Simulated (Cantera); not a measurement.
Charge: 1 mol CHF3, 0.044 mol F2, 5.9 mol H2, held at 2650 K and 6700 Pa.

Equilibrium computed with Cantera from the NASA thermochemical tables; the gas is ideal and each condensed phase is pure. Candidate condensed phases: C, C6H6, C7H8, C8H18; 95 gas species. Kinetics and transport are ignored.

Base state: H2 0.498, HF 0.363, H 0.128, C2H2 (acetylene) 0.00978, F 0.000282, C2H 0.000243, C4H2 7.96e-5, C3 6.68e-5 (mole fractions); condensed: C(graphite).

What changes in the equilibrium state with this change: CHF3 replaced by CH3Cl?


```
species              before    after
-----------------  --------  -------
H2                    0.498    0.708
H                     0.128    0.152
HCl                       0    0.100
HF                    0.363   0.0101
Cl                        0   0.0151
C2H2 (acetylene)    0.00978   0.0139
C2HCl                     0  2.84e-5
F                  0.000282  6.59e-6
CF                  1.42e-5  3.32e-7
CH3                 8.85e-6  1.50e-5
C2H2 (vinylidene)   1.23e-5  1.75e-5
C(graphite), mol      0.825    0.747
```
